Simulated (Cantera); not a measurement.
An adiabatic, constant-volume homogeneous reactor starts with C2H4 : O2 : N2 = 1 : 6.98 : 46 (molar parts), equivalence ratio 0.43, at 1600 K and 1.01 bar. Integrator tolerance rtol = 1e-08.

Detailed kinetics in Cantera: GRI-Mech 3.0 (53 species, 325 reactions). GRI-Mech 3.0 was tuned for natural gas; its chemistry of ethylene as a main component is partial and can be far from experiment.

**Question.** What does this change do: O2 6.98 to 3.1 parts?

**Answer.** 
| quantity | before | after |
|---|---|---|
| time of steepest temperature rise | 40.7 µs | 54.1 µs |
| temperature at 3.00 s | 2357 K | 2392 K |
| equilibrium temperature | 2357 K | 2392 K |
| x(C2H4) at 3.00 s | <1e-12 (gas-phase equilibrium <1e-12) | <1e-12 (gas-phase equilibrium <1e-12) |
| x(O2) at 3.00 s | 0.0678 (gas-phase equilibrium 0.0678) | 0.00453 (gas-phase equilibrium 0.00453) |
| x(H2O) at 3.00 s | 0.0347 (gas-phase equilibrium 0.0347) | 0.0368 (gas-phase equilibrium 0.0368) |
| x(CO) at 3.00 s | 0.00182 (gas-phase equilibrium 0.00182) | 0.00783 (gas-phase equilibrium 0.00783) |
| x(NO) at 3.00 s | 0.0104 (gas-phase equilibrium 0.0104) | 0.00299 (gas-phase equilibrium 0.00299) |

**Question.** What does this change do: C2H4 1 to 0.55 parts?

**Answer.** 
```
quantity                                                            before                                      after
---------------------------------  ---------------------------------------  -----------------------------------------
time of steepest temperature rise                                  40.7 µs                                    52.7 µs
temperature at 3.00 s                                               2357 K                                     2054 K
equilibrium temperature                                             2357 K                                     2053 K
x(C2H4) at 3.00 s                    <1e-12 (gas-phase equilibrium <1e-12)      <1e-12 (gas-phase equilibrium <1e-12)
x(O2) at 3.00 s                      0.0678 (gas-phase equilibrium 0.0678)      0.0963 (gas-phase equilibrium 0.0961)
x(H2O) at 3.00 s                     0.0347 (gas-phase equilibrium 0.0347)      0.0201 (gas-phase equilibrium 0.0201)
x(CO) at 3.00 s                    0.00182 (gas-phase equilibrium 0.00182)  0.000119 (gas-phase equilibrium 0.000118)
x(NO) at 3.00 s                      0.0104 (gas-phase equilibrium 0.0104)    0.00589 (gas-phase equilibrium 0.00625)
```
